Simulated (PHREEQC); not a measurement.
30 mol of Celestite (SrSO4) is brought to equilibrium with 1 kg of water, at several temperatures. CO2 from the air is kept out. The run lets Celestite precipitate or redissolve, and no other solid.

The numbers come from PHREEQC with the Pitzer model, pitzer.dat.

| T (°C) | dissolved Sr (mol/kgw) | dissolved S (mol/kgw) |
|---|---|---|
| 10 | 0.000666 | 0.000666 |
| 15.3 | 0.000646 | 0.000646 |
| 26 | 0.000604 | 0.000604 |
| 31.3 | 0.000583 | 0.000583 |
| 36.7 | 0.000562 | 0.000562 |
| 47.3 | 0.000522 | 0.000522 |
| 52.7 | 0.000501 | 0.000501 |
| 63.3 | 0.000462 | 0.000462 |
| 68.7 | 0.000442 | 0.000442 |
| 74 | 0.000423 | 0.000423 |
| 84.7 | 0.000386 | 0.000386 |
| 90 | 0.000368 | 0.000368 |

Constants without temperature data keep their 25 °C values here.
